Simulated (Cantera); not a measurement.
A closed system holds: 1 mol Si3N4, 0.087 mol CO2, a varied amount of H2, equilibrated at 1330 Pa.

Cantera equilibrium calculation (NASA polynomials, part measured and part estimated; ideal gas, pure solids and liquids). Candidate condensed phases: C, C6H6, C7H8, C8H18, H2O, Si, SiC, SiO2, Si2N2O, Si3N4; 151 gas species. Mutual solubility and eutectic melting of coexisting phases are not modelled. Kinetics and transport are ignored.

### Question
What condenses at these points (T in K, n(H2) in mol): (1773, 3.7); (2023, 13); (2123, 2.4); (2173, 13); (1773, 1.1); (1873, 3.7); (1823, 2.4)?

### Answer
```csv
T (K),n(H2) in mol,condensed phases,Si condensed (%)
1773,3.7,Si + SiC + Si2N2O,96.1
2023,13,Si + SiC,93.1
2123,2.4,Si + SiC,93.9
2173,13,Si,82.8
1773,1.1,Si + SiC + Si2N2O + Si3N4,98.9
1873,3.7,Si + SiC,94.8
1823,2.4,Si + SiC,94.8
```
